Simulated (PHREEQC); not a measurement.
## City or well water (model solution)

Synthetic water in mg/L, 20 °C, pH 6.21, pe 1.3: Na 15.2; K 2.19; Ca 21.3; Mg 2.3; Cl 14.8; S(6) as SO4 52.8; Alkalinity as HCO3 27.1; Zn 0.408; Si as SiO2 0.155; Br 0.233; F 0.263; Ba 0.0578.

Valence states are taken as typed.

All values are PHREEQC results (ion-association model, wateq4f.dat), not measurements.

```yaml
ionic_strength: 0.00301 mol/kgw
charge_balance_error: 0.1 %
```

```
species  molality  activity   log γ
-------  --------  --------  ------
Na+      0.000660  0.000622  -0.026
CO2      0.000619  0.000619   0.000
SO4-2    0.000512  0.000405  -0.102
Ca+2     0.000499  0.000395  -0.101
HCO3-    0.000442  0.000417  -0.025
Cl-      0.000418  0.000393  -0.026
Mg+2      8.84e-5   7.01e-5  -0.100
K+        5.59e-5   5.26e-5  -0.026
CaSO4     3.04e-5   3.04e-5   0.000
F-        1.37e-5   1.29e-5  -0.026
MgSO4     5.83e-6   5.84e-6   0.000
Zn+2      5.56e-6   4.41e-6  -0.100
```

No solid was allowed to form. The solution is supersaturated, for example in Barite, so a real one may precipitate; this is no full list. Complexes and solids missing from the database can't appear. SiF6-2 is the database's only silicon fluoride.
